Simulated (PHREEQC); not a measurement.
0.7 mol of Pyrite (FeS2) reacts with 1 kg of water holding 2.4 mmol/kgw NaOH at 25 °C by the database's rate law, with log area 0.3 (m² per mol), exponents 0.67, 0.5 (O2) and -0.11 (H+). O2 is buffered at 0.21 atm. The system is closed to CO2. The run lets Goethite precipitate or redissolve, and no other solid.

Base run: PHREEQC, ion-association model, phreeqc.dat. Each further column changes one thing. The table gives pH.

| time (s) | base | surface area ten times larger |
|---|---|---|
| 40000 | 11.27 | 3.70 |
| 100000 | 11.11 | 3.06 |
| 159000 | 10.89 | 2.84 |
| 400000 | 3.70 | 2.46 |
| 1000000 | 3.06 | 2.12 |
| 1590000 | 2.84 | 1.96 |
| 4000000 | 2.46 | 1.64 |
| 1.00e7 | 2.12 | 1.34 |
| 1.59e7 | 1.96 | 1.21 |
| 4.00e7 | 1.64 | 1.00 |
